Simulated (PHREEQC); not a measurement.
Part of a PHREEQC output (ion-association model, phreeqc.dat) (species under 1e-09 mol/kgw left out):

```
Initial solution 1.

-----------------------------Solution composition------------------------------

	Elements           Molality       Moles

	Ca                5.788e-03   5.788e-03
	Cl                3.187e-03   3.187e-03
	Fe(3)             1.934e-04   1.934e-04
	K                 5.217e-04   5.217e-04
	Mg                2.513e-03   2.513e-03
	Na                1.357e-02   1.357e-02
	S(6)              2.103e-02   2.103e-02

----------------------------Description of solution----------------------------

                                       pH  =   2.040
                                       pe  =  10.400
    Specific Conductance (µS/cm,  25°C)  = 6237
                        Density (g/cm³)  =   0.99944
                               Volume (L)  =   1.00335
                        Activity of water  =   0.999
                 Ionic strength (mol/kgw)  =   5.170e-02
                       Mass of water (kg)  =   1.000e+00
                 Total alkalinity (eq/kg)  =  -1.706e-02
                       Temperature (°C)  =  25.00
                  Electrical balance (eq)  =   2.706e-03
 Percent error, 100*(Cat-|An|)/(Cat+|An|)  =   3.94
                               Iterations  =   8
                                  Total H  = 1.110291e+02
                                  Total O  = 5.559033e+01

----------------------------Distribution of species----------------------------

                                               Log       Log       Log    mole V
   Species          Molality    Activity  Molality  Activity     Gamma  cm³/mol

   H+              1.070e-02   9.120e-03    -1.971    -2.040    -0.069      0.00
   H2O             5.551e+01   9.991e-01     1.744    -0.000     0.000     18.07
Ca            5.788e-03
   Ca+2            3.918e-03   1.836e-03    -2.407    -2.736    -0.329    -17.61
   CaSO4           1.741e-03   1.762e-03    -2.759    -2.754     0.005      7.50
   CaHSO4+         1.289e-04   1.056e-04    -3.890    -3.976    -0.087     (0)
Cl            3.187e-03
   Cl-             3.187e-03   2.588e-03    -2.497    -2.587    -0.090     18.26
   FeCl+2          3.674e-07   1.688e-07    -6.435    -6.773    -0.338     (0)
   FeCl2+          2.370e-09   1.952e-09    -8.625    -8.710    -0.084     (0)
Fe(3)         1.934e-04
   FeSO4+          1.552e-04   1.278e-04    -3.809    -3.894    -0.084     (0)
   Fe(SO4)2-       1.841e-05   1.508e-05    -4.735    -4.821    -0.087     (0)
   Fe+3            9.089e-06   2.159e-06    -5.042    -5.666    -0.624     (0)
   FeHSO4+2        6.927e-06   3.120e-06    -5.159    -5.506    -0.346     (0)
   FeOH+2          3.324e-06   1.527e-06    -5.478    -5.816    -0.338     (0)
   FeCl+2          3.674e-07   1.688e-07    -6.435    -6.773    -0.338     (0)
   Fe(OH)2+        6.702e-08   5.540e-08    -7.174    -7.256    -0.083     (0)
   FeCl2+          2.370e-09   1.952e-09    -8.625    -8.710    -0.084     (0)
   Fe2(OH)2+4      1.524e-09   6.279e-11    -8.817   -10.202    -1.385     (0)
K             5.217e-04
   K+              5.030e-04   4.078e-04    -3.298    -3.390    -0.091      9.17
   KSO4-           1.870e-05   1.546e-05    -4.728    -4.811    -0.083     34.29
Mg            2.513e-03
   Mg+2            1.570e-03   7.543e-04    -2.804    -3.122    -0.318    -21.31
   MgSO4           9.429e-04   9.542e-04    -3.026    -3.020     0.005      5.84
Na            1.357e-02
   Na+             1.322e-02   1.088e-02    -1.879    -1.964    -0.085     -1.21
   NaSO4-          3.558e-04   2.941e-04    -3.449    -3.531    -0.083     15.48
S(6)          2.103e-02
   SO4-2           1.180e-02   5.396e-03    -1.928    -2.268    -0.340     15.25
   HSO4-           5.840e-03   4.785e-03    -2.234    -2.320    -0.087     40.46
   CaSO4           1.741e-03   1.762e-03    -2.759    -2.754     0.005      7.50
   MgSO4           9.429e-04   9.542e-04    -3.026    -3.020     0.005      5.84
   NaSO4-          3.558e-04   2.941e-04    -3.449    -3.531    -0.083     15.48
   FeSO4+          1.552e-04   1.278e-04    -3.809    -3.894    -0.084     (0)
   CaHSO4+         1.289e-04   1.056e-04    -3.890    -3.976    -0.087     (0)
   KSO4-           1.870e-05   1.546e-05    -4.728    -4.811    -0.083     34.29
   Fe(SO4)2-       1.841e-05   1.508e-05    -4.735    -4.821    -0.087     (0)
   FeHSO4+2        6.927e-06   3.120e-06    -5.159    -5.506    -0.346     (0)

------------------------------Saturation indices-------------------------------

  Phase               SI** log IAP   log K(298 K,   1 atm)

  Fe(OH)3(a)       -4.44      0.45    4.89  Fe(OH)3
  Goethite          1.45      0.45   -1.00  FeOOH
  Gypsum           -0.42     -5.00   -4.58  CaSO4:2H2O
  H2(g)           -24.93    -28.03   -3.10  H2
  H2O(g)           -1.50     -0.00    1.50  H2O
  Halite           -6.12     -4.55    1.57  NaCl
  Hematite          4.92      0.91   -4.01  Fe2O3
  Jarosite-K       -3.47    -12.68   -9.21  KFe3(SO4)2(OH)6
  O2(g)           -33.43    -36.32   -2.89  O2
  Sylvite          -6.88     -5.98    0.90  KCl

**For a gas, SI = log10(fugacity). Fugacity = pressure * phi / 1 atm.
  For ideal gases, phi = 1.
```

Question: What share of the Mg does its main species hold, and what mean charge does dissolved Mg carry?

Answer: Mg+2 holds 62 % of the Mg; over all its species the charge per Mg is 1.25.

Precipitation was switched off in this run. Examples of supersaturated solids here: Hematite (slow to form), Goethite (slow to form). Others may be too. Rows of some solids may be left out of the saturation table.
